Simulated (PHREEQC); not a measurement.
Part of a PHREEQC output (ion-association model, phreeqc.dat) (species under 1e-09 mol/kgw left out):

```
Initial solution 1.

-----------------------------Solution composition------------------------------

	Elements           Molality       Moles

	F                 1.730e-01   1.730e-01
	N(5)              2.900e-04   2.900e-04
	P                 3.700e-05   3.700e-05
	Si                1.800e-02   1.800e-02

----------------------------Description of solution----------------------------

                                       pH  =   1.488      Charge balance
                                       pe  =   4.000
    Specific Conductance (µS/cm,  25°C)  = 11674
                        Density (g/cm³)  =   0.99937
                               Volume (L)  =   1.00455
                        Activity of water  =   0.998
                 Ionic strength (mol/kgw)  =   5.630e-02
                       Mass of water (kg)  =   1.000e+00
                 Total alkalinity (eq/kg)  =  -1.733e-01
                       Temperature (°C)  =  25.00
                  Electrical balance (eq)  =  -4.776e-11
 Percent error, 100*(Cat-|An|)/(Cat+|An|)  =  -0.00
                               Iterations  =  17
                                  Total H  = 1.111138e+02
                                  Total O  = 5.550723e+01

----------------------------Distribution of species----------------------------

                                               Log       Log       Log    mole V
   Species          Molality    Activity  Molality  Activity     Gamma  cm³/mol

   H+              3.830e-02   3.252e-02    -1.417    -1.488    -0.071      0.00
   H2O             5.551e+01   9.979e-01     1.744    -0.001     0.000     18.07
F             1.730e-01
   HF              6.260e-02   6.342e-02    -1.203    -1.198     0.006     12.50
   SiF6-2          1.800e-02   8.071e-03    -1.745    -2.093    -0.348     43.35
   F-              1.619e-03   1.300e-03    -2.791    -2.886    -0.095     -1.12
   HF2-            3.886e-04   3.165e-04    -3.410    -3.500    -0.089     22.25
N(5)          2.900e-04
   NO3-            2.900e-04   2.314e-04    -3.538    -3.636    -0.098     29.69
P             3.700e-05
   H3PO4           2.942e-05   2.981e-05    -4.531    -4.526     0.006     47.41
   H2PO4-          7.575e-06   6.226e-06    -5.121    -5.206    -0.085     33.46
Si            1.800e-02
   SiF6-2          1.800e-02   8.071e-03    -1.745    -2.093    -0.348     43.35

------------------------------Saturation indices-------------------------------

  Phase               SI** log IAP   log K(298 K,   1 atm)

  Chalcedony       -5.46     -9.01   -3.55  SiO2
  H2(g)           -11.02    -14.13   -3.10  H2
  H2O(g)           -1.50     -0.00    1.50  H2O
  O2(g)           -61.24    -64.13   -2.89  O2
  Quartz           -5.03     -9.01   -3.98  SiO2
  SiO2(a)          -6.30     -9.01   -2.71  SiO2

**For a gas, SI = log10(fugacity). Fugacity = pressure * phi / 1 atm.
  For ideal gases, phi = 1.
```

Problem. What share of the F does its main species hold, and what mean charge does dissolved F carry?

Solution. SiF6-2 holds 62 % of the F; over all its species the charge per F is -0.22.

This is a speciation only: nothing precipitates in the calculation. SiF6-2 is the database's only silicon fluoride. Rows of some solids may be left out of the saturation table. The pe isn't typed and stays at its default of 4, so the indices of metals, sulfur and redox gases mean little. The printed conductance leaves out ions that have no diffusion coefficient in the database.
